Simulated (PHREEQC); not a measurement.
PHREEQC input (ion-association model, phreeqc.dat):

```
SOLUTION_MASTER_SPECIES
  Tma  Tma+  0  Tma  74.145  # tetramethylammonium, taken as a free cation
SOLUTION_SPECIES
  Tma+ = Tma+
    -log_k 0
    -gamma 4.0 0
SOLUTION 1
  temp 65
  pressure 50
  units mol/kgw
  pH 7 charge
  F 0.08985
  Tma 0.00019
  Si 0.00011
  S(6) 0.24
END
```

Output (species under 1e-08 mol/kgw left out):

```
Initial solution 1.

-----------------------------Solution composition------------------------------

	Elements           Molality       Moles

	F                 8.985e-02   8.985e-02
	S(6)              2.400e-01   2.400e-01
	Si                1.100e-04   1.100e-04
	Tma               1.900e-04   1.900e-04

----------------------------Description of solution----------------------------

                                       pH  =   0.706      Charge balance
                                       pe  =   4.000
    Specific Conductance (µS/cm,  65°C)  = 156934
                        Density (g/cm³)  =   0.99689
                               Volume (L)  =   1.02856
                        Activity of water  =   0.990
                 Ionic strength (mol/kgw)  =   2.681e-01
                       Mass of water (kg)  =   1.000e+00
                 Total alkalinity (eq/kg)  =  -5.697e-01
                       Temperature (°C)  =  65.00
                           Pressure (atm)  = 50.00
                  Electrical balance (eq)  =  -4.615e-16
 Percent error, 100*(Cat-|An|)/(Cat+|An|)  =  -0.00
                               Iterations  =  14
                                  Total H  = 1.115817e+02
                                  Total O  = 5.646622e+01

----------------------------Distribution of species----------------------------

                                               Log       Log       Log    mole V
   Species          Molality    Activity  Molality  Activity     Gamma  cm³/mol

   H+              2.541e-01   1.967e-01    -0.595    -0.706    -0.111      0.00
   H2O             5.551e+01   9.901e-01     1.744    -0.004     0.000     18.33
F             8.985e-02
   HF              8.879e-02   9.444e-02    -1.052    -1.025     0.027     13.71
   F-              2.283e-04   1.518e-04    -3.642    -3.819    -0.177     -1.19
   SiF6-2          1.100e-04   2.699e-05    -3.959    -4.569    -0.610     45.21
   HF2-            8.601e-05   6.182e-05    -4.065    -4.209    -0.143     23.21
S(6)          2.400e-01
   HSO4-           2.263e-01   1.626e-01    -0.645    -0.789    -0.143     41.88
   SO4-2           1.374e-02   3.289e-03    -1.862    -2.483    -0.621     18.45
Si            1.100e-04
   SiF6-2          1.100e-04   2.699e-05    -3.959    -4.569    -0.610     45.21
   H4SiO4          2.585e-08   2.750e-08    -7.587    -7.561     0.027     49.91
Tma           1.900e-04
   Tma+            1.900e-04   1.290e-04    -3.721    -3.889    -0.168     (0)

------------------------------Saturation indices-------------------------------

  Phase               SI** log IAP   log K(338 K,  50 atm)

  Chalcedony       -4.42     -7.55   -3.13  SiO2
  H2(g)            -9.58    -12.74   -3.16  H2
  H2O(g)           -0.60     -0.00    0.60  H2O
  O2(g)           -52.47    -55.57   -3.10  O2
  Quartz           -4.10     -7.55   -3.45  SiO2
  SiO2(a)          -5.12     -7.55   -2.43  SiO2

**For a gas, SI = log10(fugacity). Fugacity = pressure * phi / 1 atm.
  For ideal gases, phi = 1.
```

No solid was allowed to form. Under pressure, the constants of complexes without a molar volume in the database are unreliable. (CH3)4N+ isn't in the database: it is added as a free cation with an ion size of 4 Å. Away from 25 °C the constants follow the database's enthalpies or fits; those with neither stay at their 25 °C values. SiF6-2 is the database's only silicon fluoride. Rows of some solids may be left out of the saturation table. The pe isn't typed and stays at its default of 4, so the indices of metals, sulfur and redox gases mean little. Solids whose constants lack an enthalpy keep their 25 °C log K in the table. Solids without a molar volume get a wrong pressure term in the table.
